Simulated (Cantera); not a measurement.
A Cantera script and what it prints.

```python
import numpy as np
import cantera as ct

gas_names = """
    C CF CF2 CF3 CF4 C2 C2F2 C2F4 C3 C4 C5 F F2
""".split()
cond_names = """
    C(gr)
""".split()


# ... load() reads the species with a 1 bar reference pressure and builds the phases ...
atoms = {
    'CF4': {'C': 1, 'F': 4},
}
top_T = {'C(gr)': 4500}  # K; cautious upper limits of use, not melting points


# ... equilibrate(T, P, feed) seeds the gas with the atoms and calls Mixture.equilibrate('TP', solver="vcs", rtol=1e-11, max_steps=5000) ...
results = []
feed = {'CF4': 1}  # mol
T = 3400  # K
for P in [1, 6.8, 46, 320, 2200, 15000, 100000]:
    mix = equilibrate(T, P, feed)
    results.append((T, P, feed, dict(zip(mix.species_names, mix.species_moles))))

top = {s: max(r[3][s] / sum(r[3][g] for g in gas_names) for r in results) for s in gas_names}
cols = sorted((s for s in top if top[s] > 1e-05), key=lambda s: -top[s])[:8]
seen = [c for c in cond_names if any(r[3].get(c, 0) > 1e-12 for r in results)]
print("log10 of partial pressures in bar; condensed amounts in mol")
print(f"{'P/Pa':>10s}" + "".join(f"{s[:9]:>10s}" for s in cols + seen))
for T, P, feed, n in results:
    ng = sum(n[g] for g in gas_names)
    print(f"{P:10.4g}" + "".join(f"{np.log10(max(n[s] / ng * P / 1e5, 1e-99)):10.3f}" for s in cols)
          + "".join(f"{n.get(c, 0):10.4g}" for c in seen))
```

Result:

```
log10 of partial pressures in bar; condensed amounts in mol
      P/Pa         F       CF2         C        CF        C3        C2       CF3       CF4
         1    -5.097   -13.033    -5.701    -8.581   -10.466    -8.563   -19.700   -25.116
       6.8    -4.264   -10.543    -4.877    -6.925    -7.996    -6.917   -16.377   -20.960
        46    -3.428    -8.113    -4.119    -5.330    -5.720    -5.399   -13.111   -16.858
       320    -2.569    -5.860    -3.583    -3.936    -4.114    -4.329    -9.999   -12.887
      2200    -1.730    -3.852    -3.253    -2.766    -3.122    -3.667    -7.152    -9.202
   1.5e+04    -0.926    -2.037    -3.046    -1.756    -2.502    -3.254    -4.533    -5.779
     1e+05    -0.159    -0.648    -3.192    -1.134    -2.941    -3.546    -2.377    -2.855
```

These are equilibrium values from Cantera (NASA tables, ideal gas, pure condensed phases), not measurements of a reactor. Gases not in the tables: C2F6 and larger saturated fluorocarbons.
